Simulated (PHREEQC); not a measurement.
Make-up at 25 °C: 1.6 mmol/kgw MgSO4 and 4.8 mmol/kgw MgCl2. Closed to the air; pH follows from the charge balance.

Equilibrium calculation in PHREEQC: Pitzer model, pitzer.dat.

Question: Give the saturation index SI = log(IAP/K) of Epsomite (MgSO4:7H2O), Hexahydrite (MgSO4:6H2O), Brucite (Mg(OH)2), before anything precipitates. Which could form?

Answer: Epsomite -3.71; Hexahydrite -3.99; Brucite -5.72. All of them are undersaturated.

A positive SI says that a solid can form, not how fast.
